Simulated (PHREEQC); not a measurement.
PHREEQC input (ion-association model, wateq4f.dat):

```
SOLUTION 1
  temp 25
  units mmol/kgw
  pH 7 charge
  S(-2) 2.6
  Na 8.8
  Cl 23
  Si 1.8
  F 10.8
END
```

Output (species under 1e-08 mol/kgw left out):

```
Initial solution 1.

-----------------------------Solution composition------------------------------

	Elements           Molality       Moles

	Cl                2.300e-02   2.300e-02
	F                 1.080e-02   1.080e-02
	Na                8.800e-03   8.800e-03
	S(-2)             2.600e-03   2.600e-03
	Si                1.800e-03   1.800e-03

----------------------------Description of solution----------------------------

                                       pH  =   1.832      Charge balance
                                       pe  =   4.000
                        Activity of water  =   0.999
                 Ionic strength (mol/kgw)  =   2.674e-02
                       Mass of water (kg)  =   1.000e+00
                 Total alkalinity (eq/kg)  =  -2.500e-02
                       Temperature (°C)  =  25.00
                  Electrical balance (eq)  =   8.530e-14
 Percent error, 100*(Cat-|An|)/(Cat+|An|)  =   0.00
                               Iterations  =  14
                                  Total H  = 1.110403e+02
                                  Total O  = 5.550867e+01

----------------------------Distribution of species----------------------------

                                               Log       Log       Log    mole V
   Species          Molality    Activity  Molality  Activity     Gamma  cm³/mol

   H+              1.676e-02   1.472e-02    -1.776    -1.832    -0.056      0.00
   H2O             5.551e+01   9.990e-01     1.744    -0.000     0.000     18.07
Cl            2.300e-02
   Cl-             2.300e-02   1.958e-02    -1.638    -1.708    -0.070     (0)
F             1.080e-02
   HF              3.434e-03   3.455e-03    -2.464    -2.462     0.003     (0)
   SiF6-2          1.186e-03   6.472e-04    -2.926    -3.189    -0.263     (0)
   F-              1.839e-04   1.565e-04    -3.735    -3.806    -0.070     (0)
   H2F2            3.091e-05   3.110e-05    -4.510    -4.507     0.003     (0)
   HF2-            2.438e-06   2.074e-06    -5.613    -5.683    -0.070     (0)
   NaF             6.753e-07   6.795e-07    -6.170    -6.168     0.003     (0)
Na            8.800e-03
   Na+             8.799e-03   7.547e-03    -2.056    -2.122    -0.067     (0)
   NaF             6.753e-07   6.795e-07    -6.170    -6.168     0.003     (0)
S(-2)         2.600e-03
   H2S             2.600e-03   2.616e-03    -2.585    -2.582     0.003     (0)
   HS-             2.389e-08   2.032e-08    -7.622    -7.692    -0.070     (0)
Si            1.800e-03
   SiF6-2          1.186e-03   6.472e-04    -2.926    -3.189    -0.263     (0)
   H4SiO4          6.141e-04   6.179e-04    -3.212    -3.209     0.003     (0)

------------------------------Saturation indices-------------------------------

  Phase               SI** log IAP   log K(298 K,   1 atm)

  Chalcedony        0.34     -3.21   -3.55  SiO2
  Cristobalite      0.38     -3.21   -3.59  SiO2
  H2(g)           -11.66    -14.81   -3.15  H2
  H2O(g)           -1.51     -0.00    1.51  H2O
  H2S(g)           -1.59     -2.58   -1.00  H2S
  Halite           -5.41     -3.83    1.58  NaCl
  O2(g)           -59.86    -62.75   -2.89  O2
  Quartz            0.77     -3.21   -3.98  SiO2
  Silicagel        -0.19     -3.21   -3.02  SiO2
  SiO2(a)          -0.50     -3.21   -2.71  SiO2
  Sulfur            4.25    -10.78  -15.03  S

**For a gas, SI = log10(fugacity). Fugacity = pressure * phi / 1 atm.
  For ideal gases, phi = 1.
```

Precipitation was switched off in this run. Examples of supersaturated solids here: Quartz (slow to form), Chalcedony (slow to form). Others may be too. SiF6-2 is the database's only silicon fluoride. The polysulfide entries of wateq4f.dat were taken out for this run. Rows of some solids may be left out of the saturation table. The pe isn't typed and stays at its default of 4, so the indices of metals, sulfur and redox gases mean little.
